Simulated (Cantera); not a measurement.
Reactions in the system Cs-H-O

Standard-state values (1 bar) from the NASA 1993 polynomials, evaluated with Cantera. Values are per mole of reaction as written; species without (g) are pure solids or liquids, kept so even where they would boil at 1 bar.

2 CsOH → 2 Cs(g) + H₂O₂(g)

| T (K) | ΔH° (kJ) | ΔS° (J/K) | ΔG° (kJ) | log10 K | condensed phases |
|---|---|---|---|---|---|
| 475 | 836.9 | 354.1 | 668.7 | -73.53 | CsOH(s) |
| 625 | 804.8 | 294.1 | 620.9 | -51.89 | CsOH(l) |
| 775 | 794.9 | 280.0 | 577.9 | -38.95 | CsOH(l) |
| 925 | 785.6 | 269.0 | 536.8 | -30.31 | CsOH(l) |
| 1075 | 776.7 | 260.1 | 497.1 | -24.15 | CsOH(l) |
| 1225 | 768.2 | 252.6 | 458.7 | -19.56 | CsOH(l) |
| 1375 | 759.9 | 246.2 | 421.3 | -16.00 | CsOH(l) |
